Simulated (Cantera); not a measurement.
Input: 1 mol TiN, 0.02 mol H₂, equilibrated at 2450 °C and 0.00120 bar.

Equilibrium computed with Cantera from the NASA thermochemical tables; the gas is ideal and each condensed phase is pure. Candidate condensed phases: Ti, TiN; 10 gas species. Rates play no part.

Base state: Ti 0.649, N₂ 0.325, H 0.0256, H₂ 0.000204, N 3.21e-5 (mole fractions); condensed: gas only.

Problem. What changes in the equilibrium state with this change: temperature from 2450 °C to 1750 °C?

Solution. 
| species | before | after |
|---|---|---|
| H₂ | 0.000204 | 0.944 |
| H | 0.0256 | 0.0533 |
| Ti | 0.649 | 0.00177 |
| N₂ | 0.325 | 0.000885 |
| N | 3.21e-5 | 1.08e-9 |
| TiN(s), mol | 0 | 1.000 |
TiN: taken at fixed stoichiometry.
